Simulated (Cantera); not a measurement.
Feed: 1 mol acetone, 1.4 mol H₂O, 21 mol N₂, equilibrated at 2750 K and 13.3 mbar.

Equilibrium computed with Cantera from the NASA thermochemical tables; the gas is ideal and each condensed phase is pure. Candidate condensed phases: C, C₆H₆, C₇H₈, C₈H₁₈, H₂O; 136 gas species. The feed counts by its element totals alone. Rates play no part.

Base state: N₂ 0.689, H 0.149, CO 0.0797, H₂ 0.0634, HCN 0.0134, CN 0.00250, HNC 0.00203, C₂H₂ (acetylene) 0.000468 (mole fractions); condensed: gas only.

Problem. What changes in the equilibrium state with this change: N₂ from 21 to 0.26 mol?

Solution. 
```tsv
species	before	after
H	0.149	0.340
H₂	0.0634	0.329
CO	0.0797	0.281
N₂	0.689	0.0237
HCN	0.0134	0.0110
C₄H₂	1.44e-6	0.000108
C₅	3.58e-7	1.01e-5
C₂H₂ (acetylene)	0.000468	0.00927
C₂H₂ (vinylidene)	7.84e-7	1.55e-5
C(graphite), mol	0	0.265
```
